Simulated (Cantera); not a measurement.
A perfectly stirred reactor is fed with 0.716 % C2H4, 3.82 % O2, 95.5 % N2, equivalence ratio 0.56, at 1.01 bar; it is held at 1098 K, and followed from long to short residence time.

Detailed kinetics in Cantera: GRI-Mech 3.0 (53 species, 325 reactions). GRI-Mech 3.0 was tuned for natural gas; its chemistry of ethylene as a main component is partial and can be far from experiment. The temperature is held fixed by assumption; the heat of reaction is taken as removed at once.

Predict: x(C2H4) at τ = 6.10 s; x(O2) at τ = 6.10 s; x(N2O) at τ = 6.10 s; x(CO) at τ = 6.10 s; x(HO2) at τ = 6.10 s; x(C2H4) at τ = 0.110 s; x(O2) at τ = 0.110 s; x(N2O) at τ = 0.110 s; x(CO) at τ = 0.110 s; x(HO2) at τ = 0.110 s.


- x(C2H4) at τ = 6.10 s = 7.33e-6
- x(O2) at τ = 6.10 s = 0.0168
- x(N2O) at τ = 6.10 s = 7.17e-7
- x(CO) at τ = 6.10 s = 0.000169
- x(HO2) at τ = 6.10 s = 1.52e-6
- x(C2H4) at τ = 0.110 s = 5.70e-5
- x(O2) at τ = 0.110 s = 0.0179
- x(N2O) at τ = 0.110 s = 2.01e-7
- x(CO) at τ = 0.110 s = 0.00184
- x(HO2) at τ = 0.110 s = 8.44e-6
